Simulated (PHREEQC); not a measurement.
0.64 g of hydrous ferric oxide (600 m²/g; 0.2 weak and 0.005 strong sites per Fe, Dzombak-Morel constants, diffuse double layer) in 1 kg of water with 0.001 mol/kgw of an inert sodium salt and 7.7e-05 mol Na2SO4, 5.1e-06 mol ZnSO4 and 0.0022 mol MgCl2, at 25 °C; the pH is set by adding NaOH or the inert anion's acid. Oxygen alone is held at its pressure in air (log pO2 = -0.68). No CO2 enters from the air. Nothing may precipitate in this run.

The series has 13 steps of pH, from 4 to 10.

The numbers come from PHREEQC with the ion-association model, wateq4f.dat.

Q: Near which pH is half of the S sorbed, and on which side is more sorbed?

A: Near pH 6.7, with more sorbed at lower pH.

Q: Near which pH is half of the Zn sorbed, and on which side is more sorbed?

A: Near pH 5.7, with more sorbed at higher pH.

Along this series the solution becomes supersaturated in solids that the run did not let form, among them Brucite.
